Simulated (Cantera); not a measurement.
**Stirred combustor or abatement burner**

A perfectly stirred reactor is fed with 5.49 % C₂H₆, 19.8 % O₂, 74.7 % N₂, at 7500 Torr; it is adiabatic with a 300 K inlet, and is followed from long to short residence time, starting on the burning branch (τ in s: 0.35, 0.12, 0.043, 0.015, 0.0054, 0.0019, 0.00067, 0.00024, 8.4e-05).

Detailed kinetics in Cantera: GRI-Mech 3.0 (53 species, 325 reactions).

```json
[
 {"τ (s)": "0.35", "T (K)": "2282", "x C₂H₆": "1.34e-8", "x O₂": "0.00683", "x CH₄": "5.74e-8", "x CH₂O": "3.36e-8", "x C₂H": "3.88e-10", "x NO": "0.00227"},
 {"τ (s)": "0.12", "T (K)": "2283", "x C₂H₆": "3.88e-8", "x O₂": "0.00706", "x CH₄": "1.60e-7", "x CH₂O": "9.61e-8", "x C₂H": "1.12e-9", "x NO": "0.00187"},
 {"τ (s)": "0.043", "T (K)": "2282", "x C₂H₆": "1.07e-7", "x O₂": "0.00742", "x CH₄": "4.09e-7", "x CH₂O": "2.57e-7", "x C₂H": "3.06e-9", "x NO": "0.00135"},
 {"τ (s)": "0.015", "T (K)": "2277", "x C₂H₆": "3.00e-7", "x O₂": "0.00797", "x CH₄": "9.81e-7", "x CH₂O": "6.68e-7", "x C₂H": "8.41e-9", "x NO": "0.000877"},
 {"τ (s)": "0.0054", "T (K)": "2266", "x C₂H₆": "8.07e-7", "x O₂": "0.00879", "x CH₄": "1.99e-6", "x CH₂O": "1.54e-6", "x C₂H": "2.16e-8", "x NO": "0.000576"},
 {"τ (s)": "0.0019", "T (K)": "2245", "x C₂H₆": "2.17e-6", "x O₂": "0.0101", "x CH₄": "3.49e-6", "x CH₂O": "3.27e-6", "x C₂H": "5.27e-8", "x NO": "0.000398"},
 {"τ (s)": "0.00067", "T (K)": "2212", "x C₂H₆": "5.65e-6", "x O₂": "0.0121", "x CH₄": "5.83e-6", "x CH₂O": "6.51e-6", "x C₂H": "1.15e-7", "x NO": "0.000286"},
 {"τ (s)": "0.00024", "T (K)": "2166", "x C₂H₆": "1.42e-5", "x O₂": "0.0149", "x CH₄": "1.10e-5", "x CH₂O": "1.32e-5", "x C₂H": "2.15e-7", "x NO": "0.000206"},
 {"τ (s)": "8.4e-5", "T (K)": "2100", "x C₂H₆": "3.72e-5", "x O₂": "0.0190", "x CH₄": "2.80e-5", "x CH₂O": "3.01e-5", "x C₂H": "3.54e-7", "x NO": "0.000140"}
]
```
x: mole fraction; the columns are a selection and need not sum to one.
